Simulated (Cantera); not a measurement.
A freely propagating, adiabatic, planar premixed flame of C2H4 : O2 : N2 = 1 : 2.5 : 10.5 (molar parts), equivalence ratio 1.2, unburnt at 425 K and 7.60 atm; mixture-averaged transport, grid criteria slope 0.08 and curve 0.16, no radiation.

Computed with Cantera and GRI-Mech 3.0 (53 species, 325 reactions). GRI-Mech 3.0 was tuned for natural gas; its chemistry of ethylene as a main component is partial and can be far from experiment. Burning velocities carry a grid error of a few per cent, more on coarse grids.

Question: Predict: laminar burning velocity; thermal thickness; peak x(HO2); peak x(H2); peak x(HCO); peak x(HCN).

Answer: 
- laminar burning velocity: 85.7 cm/s
- thermal thickness: 0.0421 mm
- peak x(HO2): 0.00109
- peak x(H2): 0.0207
- peak x(HCO): 7.97e-5
- peak x(HCN): 1.20e-5
